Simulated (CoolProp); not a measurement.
A single-stage vapour-compression cycle with the fluid: evaporating at 288.15 K (dew point), condensing at 351.15 K (bubble point), superheat 5 K, subcooling 8 K, compressor efficiency 0.6, no pressure losses. The same conditions are run with several fluids, on thermodynamics alone (safety and materials aside).

Computed with CoolProp (reference Helmholtz-energy equation of state of each fluid (fluoroethane (R161): Wu 2012; cis-2-butene: Lemmon 2005; CF3OCH3 (HFE-143m): Akasaka 2012; R365MFC: Lemmon 2016; R123: Younglove 1994; R1234yf: Lemmon 2022)).

```json
[
 {"fluid": "fluoroethane (R161)", "cooling COP": "?", "pressure ratio": "4.53", "discharge temperature (K)": "398.0", "refrigerating effect (kJ/kg)": "230", "volumetric capacity (kJ/m³)": "3610"},
 {"fluid": "cis-2-butene", "cooling COP": "2.21", "pressure ratio": "5.82", "discharge temperature (K)": "382.8", "refrigerating effect (kJ/kg)": "282", "volumetric capacity (kJ/m³)": "1040"},
 {"fluid": "CF3OCH3 (HFE-143m)", "cooling COP": "1.87", "pressure ratio": "5.02", "discharge temperature (K)": "372.4", "refrigerating effect (kJ/kg)": "106", "volumetric capacity (kJ/m³)": "2090"},
 {"fluid": "R365MFC", "cooling COP": "2.12", "pressure ratio": "8.94", "discharge temperature (K)": "357.0", "refrigerating effect (kJ/kg)": "127", "volumetric capacity (kJ/m³)": "293"},
 {"fluid": "R123", "cooling COP": "2.23", "pressure ratio": "?", "discharge temperature (K)": "376.6", "refrigerating effect (kJ/kg)": "121", "volumetric capacity (kJ/m³)": "487"},
 {"fluid": "R1234yf", "cooling COP": "1.68", "pressure ratio": "?", "discharge temperature (K)": "365.5", "refrigerating effect (kJ/kg)": "76.3", "volumetric capacity (kJ/m³)": "2100"}
]
```

Q: Complete the blanks.

A: 
- fluoroethane (R161), cooling COP: 1.97
- R123, pressure ratio: 7.49
- R1234yf, pressure ratio: 4.74
